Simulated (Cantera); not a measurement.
Cantera run:

```python
import numpy as np
import cantera as ct

gas_names = """
    H2 TiCL3 HCL
""".split()
cond_names = """
    TiCL2(s)
""".split()


# ... load() reads the species with a 1 bar reference pressure and builds the phases ...
species = {s.name: s for s in load("nasa_gas.yaml", gas_names) + load("nasa_condensed.yaml", cond_names)}
# Each term lists the table entries of one substance; the one whose range holds T is used.
reactions = {
    'H2(g) + 2 TiCl3(g) = 2 TiCl2 + 2 HCl(g)':
        [(-1, ['H2']), (-2, ['TiCL3']), (2, ['TiCL2(s)']), (2, ['HCL'])],
}


def pick(names, T):
    return next(species[n] for n in names if species[n].thermo.min_temp <= T <= species[n].thermo.max_temp)


results = []
for label, terms in reactions.items():
    print(label)
    print("     T/K   dH/kJ  dS/(J/K)   dG/kJ   log10 K")
    for T in [300, 948, 998, 1048, 1098, 1148, 1198, 1248, 1298]:
        used = [(nu, pick(names, T)) for nu, names in terms]
        dH = sum(nu * s.thermo.h(T) for nu, s in used) / 1e6
        dS = sum(nu * s.thermo.s(T) for nu, s in used) / 1e3
        dG = dH - T * dS / 1e3
        logK = -dG * 1e6 / (ct.gas_constant * T * np.log(10))
        results.append((label, T, dH, dS, dG, logK, [s.name for _, s in used]))
        print(f"{T:8g} {dH:8.1f} {dS:8.1f} {dG:8.1f} {logK:8.2f}")
```

Output:

```
H2(g) + 2 TiCl3(g) = 2 TiCl2 + 2 HCl(g)
     T/K   dH/kJ  dS/(J/K)   dG/kJ   log10 K
     300   -136.9   -215.8    -72.1    12.56
     948   -122.2   -190.8     58.7    -3.23
     998   -120.5   -189.1     68.1    -3.57
    1048   -118.8   -187.3     77.6    -3.87
    1098   -116.9   -185.6     86.9    -4.13
    1148   -114.9   -183.8     96.1    -4.37
    1198   -112.8   -182.0    105.3    -4.59
    1248   -110.6   -180.2    114.3    -4.78
    1298   -108.3   -178.4    123.3    -4.96
```

Source: NASA polynomial tables (part measured, part estimated), evaluated in Cantera. Condensed species are held in their standard states even where they would react or evaporate.
